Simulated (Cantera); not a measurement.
An adiabatic, constant-pressure homogeneous reactor starts with 10.4 % C2H4, 20.4 % O2, 69.2 % N2, equivalence ratio 1.5, at 1625 K and 2.90 bar.

Cantera simulation using GRI-Mech 3.0 (53 species, 325 reactions); the numbers are that mechanism's predictions, not measurements. GRI-Mech 3.0 was tuned for natural gas; its chemistry of ethylene as a main component is partial and can be far from experiment. Above 3000 K some thermodynamic fits are extrapolated.

x: mole fraction; the columns are a selection and need not sum to one.

```tsv
t (s)	T (K)	x C2H4	x O2	x H2O2	x C2H6	x H2	x O
7.00e-6	2333	0.00734	0.0839	7.38e-6	9.54e-6	0.0574	___
2.03e-5	2973	<1e-12	0.00462	1.87e-7	<1e-12	0.0538	___
5.91e-5	3028	<1e-12	0.00371	1.99e-7	<1e-12	0.0538	___
0.000172	3031	<1e-12	0.00333	1.91e-7	<1e-12	0.0545	0.00428
0.000499	3027	<1e-12	0.00317	1.85e-7	<1e-12	0.0550	0.00412
0.00145	3026	<1e-12	0.00316	1.84e-7	<1e-12	0.0551	0.00411
0.00421	3026	<1e-12	0.00316	1.84e-7	<1e-12	0.0551	0.00411
0.0122	3026	<1e-12	0.00316	1.84e-7	<1e-12	0.0551	0.00411
0.0355	3026	<1e-12	0.00316	1.84e-7	<1e-12	0.0551	0.00411
0.103	3026	<1e-12	0.00316	1.84e-7	<1e-12	0.0551	0.00411
0.300	3026	<1e-12	0.00316	1.84e-7	<1e-12	0.0551	0.00411
```

### Question
What belongs in the gaps?

### Answer

- 7.00e-6, x O: 0.00127
- 2.03e-5, x O: 0.00602
- 5.91e-5, x O: 0.00471
